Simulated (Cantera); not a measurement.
Cantera with NASA thermochemical tables; ideal gases at 1 bar, condensed phases pure. Values are per mole of reaction as written; species without (g) are pure solids or liquids, kept so even where they would boil at 1 bar.

### Question
Between 300 and 465 K, where is each reaction favourable under standard conditions?
- 3 Ti3O5 + 3 TiCl2 = 5 Ti2O3 + 2 TiCl3
- 7 O(g) + 4 TiCl2 = Ti4O7 + 4 Cl2(g)
- 3 TiCl4 + 5 O(g) = 6 Cl2(g) + Ti3O5

### Answer
- 3 Ti3O5 + 3 TiCl2 = 5 Ti2O3 + 2 TiCl3: ΔG° is -129 kJ at 300 K and -130 kJ at 465 K; it stays negative (K > 1). ΔH° is -160 kJ and ΔS° -63 J/K at 465 K.
- 7 O(g) + 4 TiCl2 = Ti4O7 + 4 Cl2(g): ΔG° is -2971 kJ at 300 K and -2905 kJ at 465 K; it stays negative (K > 1). ΔH° is -3098 kJ and ΔS° -417 J/K at 465 K.
- 3 TiCl4 + 5 O(g) = 6 Cl2(g) + Ti3O5: ΔG° is -1264 kJ at 300 K and -1242 kJ at 465 K; it stays negative (K > 1). ΔH° is -1306 kJ and ΔS° -137 J/K at 465 K.
